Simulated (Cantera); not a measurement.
Source: NASA polynomial tables (part measured, part estimated), evaluated in Cantera. Values are per mole of reaction as written; species without (g) are pure solids or liquids, kept so even where they would boil at 1 bar.

3 SiO(g) + Si3N4 + 2 N(g) → 3 Si2N2O, with ΔH° = -2741.8 kJ and ΔS° = -916.3 J/K at 300 K.

**Question.** How far is the shortcut ΔG° ≈ ΔH°(300 K) − T·ΔS°(300 K) from the full temperature-dependent value at 1175, 1325, 1475, 1625, 1775, 1925, 2075 K?

**Answer.** 
| T (K) | shortcut (kJ) | full (kJ) | difference (kJ) | difference in log10 K |
|---|---|---|---|---|
| 1175 | -1665.2 | -1685.6 | 20.4 | -0.91 |
| 1325 | -1527.7 | -1555.9 | 28.1 | -1.11 |
| 1475 | -1390.3 | -1427.0 | 36.7 | -1.30 |
| 1625 | -1252.8 | -1298.9 | 46.0 | -1.48 |
| 1775 | -1115.4 | -1171.5 | 56.1 | -1.65 |
| 1925 | -977.9 | -1044.9 | 66.9 | -1.82 |
| 2075 | -840.5 | -918.9 | 78.4 | -1.97 |
The shortcut ignores the heat-capacity change of the reaction.
